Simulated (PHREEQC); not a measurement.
PHREEQC input (ion-association model, phreeqc.dat):

```
SOLUTION 1
  temp 90
  units mol/kgw
  pH 7 charge
  S(6) 0.093
  Na 0.093
  N(-3) 0.00018
END
```

Output (species under 1e-10 mol/kgw left out):

```
Initial solution 1.

-----------------------------Solution composition------------------------------

	Elements           Molality       Moles

	N(-3)             1.800e-04   1.800e-04
	Na                9.300e-02   9.300e-02
	S(6)              9.300e-02   9.300e-02

----------------------------Description of solution----------------------------

                                       pH  =   1.755      Charge balance
                                       pe  =   4.000
    Specific Conductance (µS/cm,  90°C)  = 41110
                        Density (g/cm³)  =   0.97294
                               Volume (L)  =   1.03929
                        Activity of water  =   0.997
                 Ionic strength (mol/kgw)  =   1.307e-01
                       Mass of water (kg)  =   1.000e+00
                 Total alkalinity (eq/kg)  =  -9.282e-02
                       Temperature (°C)  =  90.00
                  Electrical balance (eq)  =  -8.715e-10
 Percent error, 100*(Cat-|An|)/(Cat+|An|)  =  -0.00
                               Iterations  =   9
                                  Total H  = 1.111060e+02
                                  Total O  = 5.587822e+01

----------------------------Distribution of species----------------------------

                                               Log       Log       Log    mole V
   Species          Molality    Activity  Molality  Activity     Gamma  cm³/mol

   H+              2.214e-02   1.757e-02    -1.655    -1.755    -0.100      0.00
   H2O             5.551e+01   9.965e-01     1.744    -0.002     0.000     18.66
N(-3)         1.800e-04
   NH4+            1.687e-04   1.162e-04    -3.773    -3.935    -0.162     18.02
   NH4SO4-         1.131e-05   8.338e-06    -4.947    -5.079    -0.132     47.45
   NH3             1.534e-10   1.581e-10    -9.814    -9.801     0.013     23.97
Na            9.300e-02
   Na+             8.952e-02   6.634e-02    -1.048    -1.178    -0.130      0.65
   NaSO4-          3.480e-03   2.597e-03    -2.458    -2.586    -0.127     11.24
S(6)          9.300e-02
   HSO4-           7.068e-02   5.210e-02    -1.151    -1.283    -0.132     41.62
   SO4-2           1.883e-02   5.569e-03    -1.725    -2.254    -0.529     16.37
   NaSO4-          3.480e-03   2.597e-03    -2.458    -2.586    -0.127     11.24
   NH4SO4-         1.131e-05   8.338e-06    -4.947    -5.079    -0.132     47.45

------------------------------Saturation indices-------------------------------

  Phase               SI** log IAP   log K(363 K,   1 atm)

  H2(g)           -11.77    -14.89   -3.12  H2
  H2O(g)           -0.17     -0.00    0.16  H2O
  NH3(g)          -10.53     -9.80    0.73  NH3
  O2(g)           -42.27    -45.38   -3.11  O2

**For a gas, SI = log10(fugacity). Fugacity = pressure * phi / 1 atm.
  For ideal gases, phi = 1.
```

No solid was allowed to form. Constants without temperature data keep their 25 °C values here. Rows of some solids may be left out of the saturation table. The pe isn't typed and stays at its default of 4, so the indices of metals, sulfur and redox gases mean little. Solids whose constants lack an enthalpy keep their 25 °C log K in the table.
